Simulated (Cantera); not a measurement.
Cantera run:

```python
import numpy as np
import cantera as ct

gas_names = """
    O2 CO
""".split()
cond_names = """
    Ti(b) TiC(s) TiO(b) TiO2(ru) Ti2O3(b) Ti3O5(b) Ti4O7(s)
""".split()


# ... load() reads the species with a 1 bar reference pressure and builds the phases ...
species = {s.name: s for s in load("nasa_gas.yaml", gas_names) + load("nasa_condensed.yaml", cond_names)}
T = 1300
g = {n: (s.thermo.h(T) - T * s.thermo.s(T)) / (ct.gas_constant * T * np.log(10)) for n, s in species.items()}
valid = cond_names  # the entries whose range holds T


def stable(la, lb):
    # potentials (over RT ln 10) of the two non-metals from log10 p(O2) and log10 p(CO) in bar
    mu = {}
    mu["O"] = (g["O2"] + la) / 2
    mu["C"] = (g["CO"] + lb - 1 * mu["O"]) / 1
    cost = {}
    for n in valid:
        c = species[n].composition
        cost[n] = (g[n] - sum(c.get(e, 0) * m for e, m in mu.items())) / c["Ti"]
    return min(cost, key=cost.get)


results = []
for lb in [0, -1.1, -2.2, -3.3, -4.4, -5.6, -6.7, -7.8, -8.9, -10]:
    row = [stable(la, lb) for la in [-32, -30.3, -28.6, -26.9, -25.3, -23.6, -21.9, -20.2, -18.5, -16.8, -15.2, -13.5, -11.8, -10.1, -8.4, -6.7, -5.1, -3.4, -1.7, 0]]
    results.append(row)
    print(f"{lb:6.1f}  " + " ".join(f"{valid.index(n):x}" for n in row))
print("key: " + ", ".join(f"{i:x} {n}" for i, n in enumerate(valid)))
```

Result:

```
   0.0  1 1 1 1 1 1 1 6 3 3 3 3 3 3 3 3 3 3 3 3
  -1.1  1 1 1 1 1 1 1 6 3 3 3 3 3 3 3 3 3 3 3 3
  -2.2  1 1 1 1 1 1 5 6 3 3 3 3 3 3 3 3 3 3 3 3
  -3.3  1 1 1 1 1 1 5 6 3 3 3 3 3 3 3 3 3 3 3 3
  -4.4  1 1 1 1 1 4 5 6 3 3 3 3 3 3 3 3 3 3 3 3
  -5.6  1 1 1 1 1 4 5 6 3 3 3 3 3 3 3 3 3 3 3 3
  -6.7  1 1 1 1 4 4 5 6 3 3 3 3 3 3 3 3 3 3 3 3
  -7.8  1 1 1 2 4 4 5 6 3 3 3 3 3 3 3 3 3 3 3 3
  -8.9  1 1 1 2 4 4 5 6 3 3 3 3 3 3 3 3 3 3 3 3
 -10.0  1 1 2 2 4 4 5 6 3 3 3 3 3 3 3 3 3 3 3 3
key: 0 Ti(b), 1 TiC(s), 2 TiO(b), 3 TiO2(ru), 4 Ti2O3(b), 5 Ti3O5(b), 6 Ti4O7(s)
```

Cantera with NASA thermochemical tables; ideal gases at 1 bar, condensed phases pure. TiC, TiO: taken at fixed stoichiometry. Not in the tables: Magnéli phases beyond Ti4O7, TiC-TiO solid solutions. Part of the grid cannot be reached: there another gas would pass 10 bar, or a non-metal would condense.
